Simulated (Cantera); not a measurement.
A perfectly stirred reactor is fed with C2H6 : O2 : N2 = 0.0021 : 0.0032 : 1 (molar parts), at 1200000 Pa; it is held at 1500 K, and followed from long to short residence time.

Computed with Cantera and GRI-Mech 3.0 (53 species, 325 reactions). The pressure lies above the range GRI-Mech 3.0 was tuned for (to about 10 atm).

x: mole fraction; the columns are a selection and need not sum to one.

```tsv
τ (s)	x C2H6	x O2	x CH2CO	x C2H	x H2O2
2.4	1.93e-6	4.64e-5	6.29e-7	1.54e-10	1.63e-11
1.2	3.22e-6	7.51e-5	1.03e-6	1.93e-10	2.88e-11
0.61	5.12e-6	0.000112	1.64e-6	2.52e-10	4.97e-11
0.31	(withheld)	(withheld)	(withheld)	3.47e-10	8.53e-11
0.16	1.15e-5	0.000210	3.89e-6	4.94e-10	1.44e-10
0.079	(withheld)	(withheld)	(withheld)	7.46e-10	2.51e-10
0.040	2.32e-5	0.000350	8.25e-6	1.14e-9	4.25e-10
0.020	3.21e-5	0.000441	1.12e-5	1.77e-9	7.16e-10
0.010	4.41e-5	0.000554	1.45e-5	2.75e-9	1.19e-9
0.0052	5.98e-5	0.000690	1.82e-5	4.12e-9	1.89e-9
0.0026	8.44e-5	0.000881	2.31e-5	6.09e-9	3.03e-9
```

### Question
Some entries are withheld; supply them.

### Answer

- 0.31, x C2H6: 7.83e-6
- 0.31, x O2: 0.000157
- 0.31, x CH2CO: 2.56e-6
- 0.079, x C2H6: 1.66e-5
- 0.079, x O2: 0.000275
- 0.079, x CH2CO: 5.84e-6
